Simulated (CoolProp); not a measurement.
A single-stage vapour-compression cycle with the fluid: evaporating at 268.15 K (dew point), condensing at 303.15 K (bubble point), superheat 8 K, subcooling 2 K, compressor efficiency 0.85, no pressure losses. The same conditions are run with several fluids, on thermodynamics alone (safety and materials aside).

Model: reference Helmholtz-energy equation of state of each fluid (CF3OCH3 (HFE-143m): Akasaka 2012; CH2F2 (R32): Tillner-Roth 1997; cyclopentane: Gedanitz 2015; isopentane: Lemmon 2006; R152A: Outcalt 1996; carbonyl sulfide: Lemmon 2006), in CoolProp.

**Question.** Rank CF3OCH3 (HFE-143m), CH2F2 (R32), cyclopentane, isopentane, R152A, carbonyl sulfide by cooling COP, highest first.

**Answer.** cyclopentane (5.98), isopentane (5.83), R152A (5.69), CF3OCH3 (HFE-143m) (5.59), carbonyl sulfide (5.56), CH2F2 (R32) (5.34)

| fluid | pressure ratio | discharge temperature (K) | refrigerating effect (kJ/kg) | volumetric capacity (kJ/m³) |
|---|---|---|---|---|
| CF3OCH3 (HFE-143m) | 3.10 | 316.2 | 162 | 1630 |
| CH2F2 (R32) | 2.79 | 346.9 | 272 | 4860 |
| cyclopentane | 4.62 | 329.4 | 378 | 129 |
| isopentane | 3.94 | 310.6 | 307 | 271 |
| R152A | 3.14 | 328.8 | 263 | 1780 |
| carbonyl sulfide | 2.59 | 346.0 | 237 | 3790 |
